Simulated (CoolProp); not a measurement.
A single-stage vapour-compression cycle with the fluid: evaporating at 264.15 K (dew point), condensing at 327.15 K (bubble point), superheat 5 K, subcooling 0 K, compressor efficiency 0.7, no pressure losses. The same conditions are run with several fluids, on thermodynamics alone (safety and materials aside).

The numbers come from the reference Helmholtz-energy equation of state of each fluid (R115: Lemmon 2016; R142b: Lemmon 2006; R1234ze(E): Thol 2016; R1336mzz(Z): McLinden 2020; chloromethane (R40): Thol 2014; dimethyl ether: Wu 2011) in CoolProp.

Rank R115, R142b, R1234ze(E), R1336mzz(Z), chloromethane (R40), dimethyl ether by cooling COP, highest first.

chloromethane (R40) (2.29), dimethyl ether (2.22), R142b (2.20), R1336mzz(Z) (2.12), R1234ze(E) (1.98), R115 (1.51)

```
fluid                pressure ratio  discharge temperature (K)  refrigerating effect (kJ/kg)  volumetric capacity (kJ/m³)
-------------------  --------------  -------------------------  ----------------------------  ---------------------------
R115                           5.51                      333.1                          46.4                         1160
R142b                          7.42                      355.8                           145                          687
R1234ze(E)                     7.19                      343.8                           107                          880
R1336mzz(Z)                    12.9                      335.5                           110                          129
chloromethane (R40)            6.65                      431.9                           314                         1390
dimethyl ether                 6.55                      370.7                           300                         1250
```
